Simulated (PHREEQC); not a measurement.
Part of a PHREEQC output (ion-association model, phreeqc.dat) (species under 1e-09 mol/kgw left out):

```
Initial solution 1.

-----------------------------Solution composition------------------------------

	Elements           Molality       Moles

	C(4)              1.900e-01   1.900e-01
	F                 1.000e-03   1.000e-03
	Na                3.800e-01   3.800e-01

----------------------------Description of solution----------------------------

                                       pH  =  11.249      Charge balance
                                       pe  =   4.000
    Specific Conductance (µS/cm,  25°C)  = 18856
                        Density (g/cm³)  =   1.01744
                               Volume (L)  =   1.00272
                        Activity of water  =   0.992
                 Ionic strength (mol/kgw)  =   3.555e-01
                       Mass of water (kg)  =   1.000e+00
                 Total alkalinity (eq/kg)  =   3.790e-01
                       Total CO2 (mol/kg)  =   1.900e-01
                       Temperature (°C)  =  25.00
                  Electrical balance (eq)  =   2.349e-11
 Percent error, 100*(Cat-|An|)/(Cat+|An|)  =   0.00
                               Iterations  =   9
                                  Total H  = 1.110189e+02
                                  Total O  = 5.607901e+01

----------------------------Distribution of species----------------------------

                                               Log       Log       Log    mole V
   Species          Molality    Activity  Molality  Activity     Gamma  cm³/mol

   OH-             2.701e-03   1.783e-03    -2.568    -2.749    -0.180     -3.19
   H2O             5.551e+01   9.920e-01     1.744    -0.003     0.000     18.07
C(4)          1.900e-01
   NaCO3-          1.052e-01   7.692e-02    -0.978    -1.114    -0.136      1.17
   CO3-2           8.103e-02   2.077e-02    -1.091    -1.683    -0.591     -2.97
   HCO3-           3.506e-03   2.495e-03    -2.455    -2.603    -0.148     26.03
   NaHCO3          2.571e-04   2.790e-04    -3.590    -3.554     0.036      1.80
   CO2             2.934e-08   3.184e-08    -7.533    -7.497     0.036     34.43
F             1.000e-03
   F-              9.349e-04   6.171e-04    -3.029    -3.210    -0.180     -0.78
   NaF             6.507e-05   7.062e-05    -4.187    -4.151     0.036      7.26
Na            3.800e-01
   Na+             2.744e-01   1.989e-01    -0.562    -0.701    -0.140     -0.76
   NaCO3-          1.052e-01   7.692e-02    -0.978    -1.114    -0.136      1.17
   NaHCO3          2.571e-04   2.790e-04    -3.590    -3.554     0.036      1.80
   NaF             6.507e-05   7.062e-05    -4.187    -4.151     0.036      7.26

------------------------------Saturation indices-------------------------------

  Phase               SI** log IAP   log K(298 K,   1 atm)

  CO2(g)           -6.03     -7.50   -1.47  CO2
  H2(g)           -30.55    -33.65   -3.10  H2
  H2O(g)           -1.51     -0.00    1.50  H2O
  O2(g)           -22.20    -25.09   -2.89  O2

**For a gas, SI = log10(fugacity). Fugacity = pressure * phi / 1 atm.
  For ideal gases, phi = 1.
```

Problem. What share of the F does its main species hold, and what mean charge does dissolved F carry?

Solution. F- holds 93 % of the F; over all its species the charge per F is -0.93.

Precipitation was switched off in this run. Rows of some solids may be left out of the saturation table. The pe isn't typed and stays at its default of 4, so the indices of metals, sulfur and redox gases mean little.
